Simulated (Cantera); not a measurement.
Charge: 1 mol Si₃N₄, a varied amount of O₂, 110 mol H₂, 1.4 mol N₂O, held at 100000 Pa.

Equilibrium computed with Cantera from the NASA thermochemical tables; the gas is ideal and each condensed phase is pure. Candidate condensed phases: H₂O, Si, SiO₂, Si₂N₂O, Si₃N₄; 35 gas species. Mutual solubility and eutectic melting of coexisting phases are not modelled. The tables hold silica as quartz up to 1696 K and as liquid above; real silica turns to tridymite and cristobalite and melts near 1996 K. Rates play no part.

**Question.** What condenses at these points (T in K, n(O₂) in mol): (1973, 0.5); (1873, 0.2); (1973, 1); (1173, 0.7); (2173, 0.2); (2073, 1); (1573, 1.2); (973, 0.9)?

**Answer.** 
| T (K) | n(O₂) in mol | condensed phases | Si condensed (%) |
|---|---|---|---|
| 1973 | 0.5 | Si + Si₂N₂O | 33.1 |
| 1873 | 0.2 | Si₂N₂O | 80.0 |
| 1973 | 1 | SiO₂ | 6.2 |
| 1173 | 0.7 | SiO₂ + Si₂N₂O | 100.0 |
| 2173 | 0.2 | Si | 37.3 |
| 2073 | 1 | gas only | 0.0 |
| 1573 | 1.2 | SiO₂ + Si₂N₂O | 99.8 |
| 973 | 0.9 | SiO₂ + Si₂N₂O | 100.0 |
